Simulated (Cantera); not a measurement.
# Si + HBr + N2 (silicon etching in halogen gases)

Input: 1 mol Si, 7.1 mol HBr, a varied amount of N2, at 1698.15 K and 0.133 bar.

Cantera equilibrium calculation (NASA polynomials, part measured and part estimated; ideal gas, pure solids and liquids). Candidate condensed phases: Br2, Si, Si3N4; 28 gas species. The tables' values for SiBr3, SiBr are old estimates; treat these amounts as uncertain. Equilibrium is a limit: real reactors are often held back by kinetics, nucleation or transport.

From 0.38 mol N2 to 11 mol N2 nothing is condensed. The main Si-bearing gas is SiBr2 throughout.

| n(N2) (mol) | x HBr | x N2 | x H2 | x SiBr2 | x Br | x SiBr4 | x SiBr3 | x SiHBr3 |
|---|---|---|---|---|---|---|---|---|
| 0.38 | 0.614 | 0.0511 | 0.170 | 0.108 | 0.0306 | 0.0139 | 0.0120 | 0.000474 |
| 2 | 0.504 | 0.220 | 0.138 | 0.0907 | 0.0278 | 0.00969 | 0.00920 | 0.000327 |
| 3.5 | 0.432 | 0.330 | 0.118 | 0.0792 | 0.0258 | 0.00728 | 0.00745 | 0.000245 |
| 5.1 | 0.375 | 0.417 | 0.102 | 0.0698 | 0.0241 | 0.00557 | 0.00612 | 0.000187 |
| 6.7 | 0.331 | 0.483 | 0.0905 | 0.0624 | 0.0226 | 0.00440 | 0.00514 | 0.000148 |
| 8.3 | 0.296 | 0.536 | 0.0811 | 0.0565 | 0.0214 | 0.00356 | 0.00440 | 0.000120 |
| 9.9 | 0.268 | 0.579 | 0.0735 | 0.0516 | 0.0203 | 0.00294 | 0.00382 | 9.90e-5 |
| 11 | 0.252 | 0.604 | 0.0691 | 0.0487 | 0.0197 | 0.00260 | 0.00349 | 8.77e-5 |
x: gas mole fraction; nothing condenses.
